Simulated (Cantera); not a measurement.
# Formation from one mole of O2

Cantera with NASA thermochemical tables; ideal gases at 1 bar, condensed phases pure. Values are per mole of reaction as written; species without (g) are pure solids or liquids, kept so even where they would boil at 1 bar. NbO: taken at fixed stoichiometry.

0.8 Nb + O2(g) ⇌ 0.4 Nb2O5

```
T (K)  ΔH° (kJ)  ΔS° (J/K)  ΔG° (kJ)  log10 K
-----  --------  ---------  --------  -------
300      -759.8     -179.3    -706.0   122.92
598      -757.3     -173.9    -653.3    57.07
648      -756.8     -173.0    -644.7    51.97
698      -756.2     -172.1    -636.0    47.60
748      -755.6     -171.3    -627.5    43.82
798      -754.9     -170.5    -618.9    40.51
```

1.333 B + O2(g) ⇌ 0.6667 B2O3(g)

```
T (K)  ΔH° (kJ)  ΔS° (J/K)  ΔG° (kJ)  log10 K
-----  --------  ---------  --------  -------
300      -557.3      -23.7    -550.2    95.80
598      -557.8      -24.8    -543.0    47.43
648      -558.0      -25.1    -541.8    43.67
698      -558.2      -25.3    -540.5    40.45
748      -558.4      -25.6    -539.2    37.66
798      -558.6      -25.8    -537.9    35.21
```

Zr + O2(g) ⇌ ZrO2

```
T (K)  ΔH° (kJ)  ΔS° (J/K)  ΔG° (kJ)  log10 K
-----  --------  ---------  --------  -------
300     -1097.5     -193.6   -1039.4   180.97
598     -1095.0     -188.3    -982.4    85.81
648     -1094.5     -187.4    -973.0    78.43
698     -1093.9     -186.6    -963.7    72.11
748     -1093.4     -185.8    -954.4    66.64
798     -1092.8     -185.1    -945.1    61.86
```

2 Mg + O2(g) ⇌ 2 MgO

| T (K) | ΔH° (kJ) | ΔS° (J/K) | ΔG° (kJ) | log10 K |
|---|---|---|---|---|
| 300 | -1202.5 | -216.4 | -1137.6 | 198.07 |
| 598 | -1201.5 | -214.6 | -1073.2 | 93.74 |
| 648 | -1201.2 | -214.1 | -1062.5 | 85.65 |
| 698 | -1200.9 | -213.6 | -1051.8 | 78.71 |
| 748 | -1200.6 | -213.2 | -1041.2 | 72.71 |
| 798 | -1200.4 | -212.9 | -1030.5 | 67.45 |
